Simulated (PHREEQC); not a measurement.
Predominance of Mn at 25 °C: total Mn 2e-05 mol/kgw, in an inert sodium salt; pH is set by adding NaOH or an inert acid, and the ionic strength runs from 0.010 to 0.15 mol/kgw over the map. No CO2 enters from the air. The second axis is pe, inside the stability field of water, with full redox equilibrium. Only these solids could form: Pyrochroite, Pyrolusite, Manganite, Hausmannite, Bixbyite.  Each point names the form that holds most of the Mn.

The numbers come from PHREEQC with the ion-association model, wateq4f.dat.

At pe = -4, how does the predominant form change with pH (grid from 5 to 13, step 1)?

Mn+2 at pH 5 to 10; Pyrochroite (solid) at pH 11; Hausmannite (solid) at pH 12 to 13.

At pe = -5.5, how does the predominant form change with pH (grid from 6 to 13, step 1)?

Mn+2 at pH 6 to 10; Pyrochroite (solid) at pH 11 to 13.

Phases and species missing from the database can't appear, and slow reactions may keep a real system off this map.
